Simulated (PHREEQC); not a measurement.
Part of a PHREEQC output (Pitzer model, pitzer.dat) (species under 1e-09 mol/kgw left out):

```
Initial solution 1.

-----------------------------Solution composition------------------------------

	Elements           Molality       Moles

	Li                1.660e-04   1.660e-04
	Na                1.220e-03   1.220e-03
	S(6)              4.993e-03   4.993e-03

----------------------------Description of solution----------------------------

                                       pH  =   2.200      Charge balance
                                       pe  =   4.000
    Specific Conductance (µS/cm,  25°C)  = 2920
                        Density (g/cm³)  =   0.99745
                               Volume (L)  =   1.00308
                        Activity of water  =   1.000
                 Ionic strength (mol/kgw)  =   1.202e-02
                       Mass of water (kg)  =   1.000e+00
                 Total alkalinity (eq/kg)  =  -8.600e-03
                       Temperature (°C)  =  25.00
                  Electrical balance (eq)  =   4.941e-14
 Percent error, 100*(Cat-|An|)/(Cat+|An|)  =   0.00
                               Iterations  =  16
                         Gamma iterations  =   3
                      Osmotic coefficient  =   0.93388
                         Density of water  =   0.99704
                                  Total H  = 1.110210e+02
                                  Total O  = 5.552619e+01

----------------------------Distribution of species----------------------------

                                                    MacInnes  MacInnes
                                MacInnes       Log       Log       Log    mole V
   Species          Molality    Activity  Molality  Activity     Gamma  cm³/mol

   H+              7.119e-03   6.307e-03    -2.148    -2.200    -0.053      0.00
   H2O             5.551e+01   9.998e-01     1.744    -0.000     0.000     18.07
Li            1.660e-04
   Li+             1.660e-04   1.480e-04    -3.780    -3.830    -0.050     -1.34
Na            1.220e-03
   Na+             1.220e-03   1.087e-03    -2.914    -2.964    -0.050     -1.37
S(6)          4.993e-03
   SO4-2           3.512e-03   2.209e-03    -2.454    -2.656    -0.201     14.77
   HSO4-           1.481e-03   1.327e-03    -2.830    -2.877    -0.048     40.35

------------------------------Saturation indices-------------------------------

  Phase               SI** log IAP   log K(298 K,   1 atm)

  H2O(g)           -1.50     -0.00    1.50  H2O
  Mirabilite       -7.34     -8.58   -1.24  Na2SO4:10H2O
  Thenardite       -8.28     -8.58   -0.30  Na2SO4

**For a gas, SI = log10(fugacity). Fugacity = pressure * phi / 1 atm.
  For ideal gases, phi = 1.
```

Task: What share of the S does its main species hold, and what mean charge does dissolved S carry?

Result: SO4-2 holds 70 % of the S; over all its species the charge per S is -1.70.

This is a speciation only: nothing precipitates in the calculation. Rows of some solids may be left out of the saturation table. The pe isn't typed and stays at its default of 4, so the indices of metals, sulfur and redox gases mean little.
